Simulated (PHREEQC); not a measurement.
PHREEQC input (ion-association model, phreeqc.dat):

```
SOLUTION 1
  temp 20
  units mmol/kgw
  pH 7 charge
  F 1.96
  Na 1.1
  N(-3) 0.43
END
```

Output (species under 1e-12 mol/kgw left out):

```
Initial solution 1.

-----------------------------Solution composition------------------------------

	Elements           Molality       Moles

	F                 1.960e-03   1.960e-03
	N(-3)             4.300e-04   4.300e-04
	Na                1.100e-03   1.100e-03

----------------------------Description of solution----------------------------

                                       pH  =   3.877      Charge balance
                                       pe  =   4.000
    Specific Conductance (µS/cm,  20°C)  = 195
                        Density (g/cm³)  =   0.99827
                               Volume (L)  =   1.00181
                        Activity of water  =   1.000
                 Ionic strength (mol/kgw)  =   1.668e-03
                       Mass of water (kg)  =   1.000e+00
                 Total alkalinity (eq/kg)  =  -4.300e-04
                       Temperature (°C)  =  20.00
                  Electrical balance (eq)  =   2.755e-14
 Percent error, 100*(Cat-|An|)/(Cat+|An|)  =   0.00
                               Iterations  =   8
                                  Total H  = 1.110146e+02
                                  Total O  = 5.550622e+01

----------------------------Distribution of species----------------------------

                                               Log       Log       Log    mole V
   Species          Molality    Activity  Molality  Activity     Gamma  cm³/mol

   H+              1.385e-04   1.327e-04    -3.859    -3.877    -0.018      0.00
   OH-             5.397e-11   5.157e-11   -10.268   -10.288    -0.020     -4.32
   H2O             5.551e+01   9.999e-01     1.744    -0.000     0.000     18.05
F             1.960e-03
   F-              1.666e-03   1.592e-03    -2.778    -2.798    -0.020     -1.38
   HF              2.897e-04   2.899e-04    -3.538    -3.538     0.000     12.26
   HF2-            1.776e-06   1.698e-06    -5.751    -5.770    -0.020     21.82
   NaF             9.622e-07   9.626e-07    -6.017    -6.017     0.000      7.06
N(-3)         4.300e-04
   NH4+            4.300e-04   4.107e-04    -3.367    -3.387    -0.020     17.80
   NH3             1.230e-09   1.231e-09    -8.910    -8.910     0.000     24.19
Na            1.100e-03
   Na+             1.099e-03   1.051e-03    -2.959    -2.978    -0.019     -1.75
   NaF             9.622e-07   9.626e-07    -6.017    -6.017     0.000      7.06

------------------------------Saturation indices-------------------------------

  Phase               SI** log IAP   log K(293 K,   1 atm)

  H2(g)           -15.79    -18.88   -3.09  H2
  H2O(g)           -1.63     -0.00    1.63  H2O
  NH3(g)          -10.81     -8.91    1.90  NH3
  O2(g)           -53.40    -56.26   -2.85  O2

**For a gas, SI = log10(fugacity). Fugacity = pressure * phi / 1 atm.
  For ideal gases, phi = 1.
```

Precipitation was switched off in this run. Rows of some solids may be left out of the saturation table. The pe isn't typed and stays at its default of 4, so the indices of metals, sulfur and redox gases mean little.
